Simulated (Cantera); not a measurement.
Feed: 1 mol Ti(OiPr)4, 0.07 mol C3H8, 9.8 mol N2, 8.9 mol H2, equilibrated at 0.133 bar.

Equilibrium computed with Cantera from the NASA thermochemical tables; the gas is ideal and each condensed phase is pure. Candidate condensed phases: C, C6H6, C7H8, C8H18, H2O, Ti, TiC, TiN, TiO, TiO2, Ti2O3, Ti3O5, Ti4O7; 139 gas species. The feed counts by its element totals alone. TiC: taken at fixed stoichiometry. The numbers say what is thermodynamically allowed, not how fast it happens.

### Question
At 1900 K, list the 4 most abundant gas species with their mole fractions, and the condensed phases.

### Answer
H2 0.623, N2 0.263, CO 0.108, HCN 0.00394. Condensed: C(graphite) + TiC(s).
